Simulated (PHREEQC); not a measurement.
Consider water at 43 °C with 76 mmol/kgw ZnI2, 35 mmol/kgw K3PO4 and 170 mmol/kgw (CH3)4NCl. Closed to the air; pH follows from the charge balance.

Equilibrium calculation in PHREEQC: ion-association model, wateq4f.dat.

Q: The ionic strength comes out as 0.445 mol/kgw. What activity coefficients do ZnCl+, ZnCl4-2, H2PO4-, Zn+2, Cl- get?

A: ZnCl+ 0.65, ZnCl4-2 0.21, H2PO4- 0.69, Zn+2 0.25, Cl- 0.64.

Precipitation was switched off in this run. Examples of supersaturated solids here: Zincite(c) (slow to form). Others may be too. Species that the database lacks are ignored. (CH3)4N+ isn't in the database: it is added as a free cation with an ion size of 4 Å. H3PO4, which wateq4f.dat lacks, is added to it with the constant of phreeqc.dat. Constants without temperature data keep their 25 °C values here. The database has no phosphate complexes of Zn.
